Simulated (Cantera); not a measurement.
SiCl4 + NO + H2 (silicon oxide and oxynitride deposition)

Input: 1 mol SiCl4, 0.25 mol NO, a varied amount of H2, equilibrated at 18.0 Pa.

These are equilibrium values from Cantera (NASA tables, ideal gas, pure condensed phases), not measurements of a reactor. Candidate condensed phases: H2O, NH4Cl, Si, SiO2, Si2N2O, Si3N4; 47 gas species. Mutual solubility and eutectic melting of coexisting phases are not modelled. The tables' values for SiCl3 are old estimates. The tables hold silica as quartz up to 1696 K and as liquid above; real silica turns to tridymite and cristobalite and melts near 1996 K. Equilibrium is a limit: real reactors are often held back by kinetics, nucleation or transport.

Question: Map the stable condensed phases over T = 1002, 1052, 1102, 1152, 1202, 1252, 1302, 1352, 1402, 1452, 1502, 1552, 1602, 1652 °C and n(H2) in mol = 1.3, 1.5, 1.7, 2, 2.3, 2.6, 3, 3.5, 4, 4.7, 5.4, 6.2.

Answer: 
```
T in °C \ n(H2) in mol
         1.3 1.5 1.7   2 2.3 2.6   3 3.5   4 4.7 5.4 6.2
   1652    A   A   A   A   A   A   A   A   A   A   A   A
   1602    A   A   A   A   A   A   A   A   A   A   A   A
   1552    A   A   A   A   A   A   A   A   A   A   A   A
   1502    A   A   A   A   A   A   A   A   A   A   A   A
   1452    A   A   A   A   A   A   A   A   A   A   A   A
   1402    A   A   A   A   A   A   A   A   A   A   A   A
   1352    A   A   A   A   A   A   A   A   A   A   A   A
   1302    A   A   A   A   A   A   A   A   A   A   A   A
   1252    A   A   A   A   A   A   A   A   A   A   A   A
   1202    A   A   A   A   A   A   A   A   A   A   A   A
   1152    B   A   A   C   C   C   C   C   C   C   C   C
   1102    D   D   D   D   C   C   C   C   C   C   C   C
   1052    D   D   D   D   D   D   D   D   C   C   C   C
   1002    D   D   D   D   D   D   D   D   D   D   D   D
```
A: gas only; B: SiO2; C: Si2N2O; D: SiO2 + Si2N2O.
